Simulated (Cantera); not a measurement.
A closed system holds: 1 mol Ti(NMe2)4, 1.3 mol H2O, held at 13.3 mbar.

Equilibrium computed with Cantera from the NASA thermochemical tables; the gas is ideal and each condensed phase is pure. Candidate condensed phases: C, C6H6, C7H8, C8H18, H2O, Ti, TiC, TiN, TiO, TiO2, Ti2O3, Ti3O5, Ti4O7; 139 gas species. The feed counts by its element totals alone. TiC: taken at fixed stoichiometry. Kinetics and transport are ignored. All values below are at 1773 K.

Base state: H2 0.798, N2 0.119, CO 0.0782, H 0.00220, HCN 0.00166, C2H2 (acetylene) 0.000112, HNC 5.92e-5 (mole fractions); condensed: C(graphite) + TiC(s).

Q: What changes in the equilibrium state with this change: H2O from 1.3 to 4.6 mol?

A: 
| species | before | after |
|---|---|---|
| H2 | 0.798 | 0.713 |
| CO | 0.0782 | 0.198 |
| N2 | 0.119 | 0.0854 |
| HCN | 0.00166 | 0.00133 |
| HNC | 5.92e-5 | 4.73e-5 |
| C(graphite), mol | 5.67 | 2.36 |
| TiC(s), mol | 1.00 | 1.00 |

Q: What changes in the equilibrium state with this change: H2O from 1.3 to 0.19 mol?

A: 
```json
[
 {"species": "H2", "before": "0.798", "after": "0.845"},
 {"species": "N2", "before": "0.119", "after": "0.138"},
 {"species": "CO", "before": "0.0782", "after": "0.0132"},
 {"species": "HCN", "before": "0.00166", "after": "0.00183"},
 {"species": "HNC", "before": "5.92e-5", "after": "6.54e-5"},
 {"species": "C2H2 (acetylene)", "before": "0.000112", "after": "0.000118"},
 {"species": "C(graphite), mol", "before": "5.67", "after": "6.78"},
 {"species": "TiC(s), mol", "before": "1.00", "after": "1.00"}
]
```
